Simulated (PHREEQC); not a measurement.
PHREEQC input (Pitzer model, pitzer.dat):

```
SOLUTION 1
  temp 65
  units mol/kgw
  pH 7 charge
  Cl 7
  Mg 3.5
  S(6) 0.82
  Na 1.64
END
```

Output (species under 1e-08 mol/kgw left out):

```
Initial solution 1.

-----------------------------Solution composition------------------------------

	Elements           Molality       Moles

	Cl                7.000e+00   7.000e+00
	Mg                3.500e+00   3.500e+00
	Na                1.640e+00   1.640e+00
	S(6)              8.200e-01   8.200e-01

----------------------------Description of solution----------------------------

                                       pH  =   4.008      Charge balance
                                       pe  =   4.000
    Specific Conductance (µS/cm,  65°C)  = 227522
                        Density (g/cm³)  =   1.27316
                               Volume (L)  =   1.13867
                        Activity of water  =   0.634
                 Ionic strength (mol/kgw)  =   1.296e+01
                       Mass of water (kg)  =   1.000e+00
                 Total alkalinity (eq/kg)  =   8.668e-15
                       Temperature (°C)  =  65.00
                  Electrical balance (eq)  =   6.941e-13
 Percent error, 100*(Cat-|An|)/(Cat+|An|)  =   0.00
                               Iterations  =  18
                         Gamma iterations  =   7
                      Osmotic coefficient  =   1.94905
                         Density of water  =   0.98054
                                  Total H  = 1.110125e+02
                                  Total O  = 5.878624e+01

----------------------------Distribution of species----------------------------

                                                    MacInnes  MacInnes
                                MacInnes       Log       Log       Log    mole V
   Species          Molality    Activity  Molality  Activity     Gamma  cm³/mol

   H+              3.817e-06   9.814e-05    -5.418    -4.008     1.410      0.00
   OH-             3.894e-08   8.124e-10    -7.410    -9.090    -1.681     14.98
   H2O             5.551e+01   6.344e-01     1.744    -0.198     0.000     18.37
Cl            7.000e+00
   Cl-             7.000e+00   5.167e+00     0.845     0.713    -0.132     20.94
Mg            3.500e+00
   Mg+2            3.500e+00   9.834e+01     0.544     1.993     1.449    -16.49
   MgOH+           2.188e-05   2.144e-05    -4.660    -4.669    -0.009     (0)
Na            1.640e+00
   Na+             1.640e+00   8.107e+00     0.215     0.909     0.694      2.35
S(6)          8.200e-01
   SO4-2           8.200e-01   7.772e-04    -0.086    -3.109    -3.023     31.79
   HSO4-           1.810e-05   2.365e-05    -4.742    -4.626     0.116     44.21

------------------------------Saturation indices-------------------------------

  Phase               SI** log IAP   log K(338 K,   1 atm)

  Bischofite       -1.87      2.23    4.10  MgCl2:6H2O
  Brucite          -5.73    -16.19  -10.46  Mg(OH)2
  Epsomite         -0.87     -2.50   -1.63  MgSO4:7H2O
  H2O(g)           -0.81     -0.20    0.61  H2O
  Halite            0.00      1.62    1.62  NaCl
  Hexahydrite      -0.62     -2.30   -1.68  MgSO4:6H2O
  Kieserite        -0.19     -1.31   -1.12  MgSO4:H2O
  Leonhardite      -1.02     -1.91   -0.89  MgSO4:4H2O
  MgCl2_2H2O       -8.60      3.02   11.62  MgCl2:2H2O
  MgCl2_4H2O       -3.54      2.63    6.17  MgCl2:4H2O
  Mirabilite       -3.25     -3.27   -0.02  Na2SO4:10H2O
  Pentahydrite     -0.82     -2.10   -1.28  MgSO4:5H2O
  Thenardite       -0.79     -1.29   -0.50  Na2SO4

**For a gas, SI = log10(fugacity). Fugacity = pressure * phi / 1 atm.
  For ideal gases, phi = 1.
```

Precipitation was switched off in this run. Constants without temperature data keep their 25 °C values here. Rows of some solids may be left out of the saturation table. The pe isn't typed and stays at its default of 4, so the indices of metals, sulfur and redox gases mean little. Solids whose constants lack an enthalpy keep their 25 °C log K in the table.
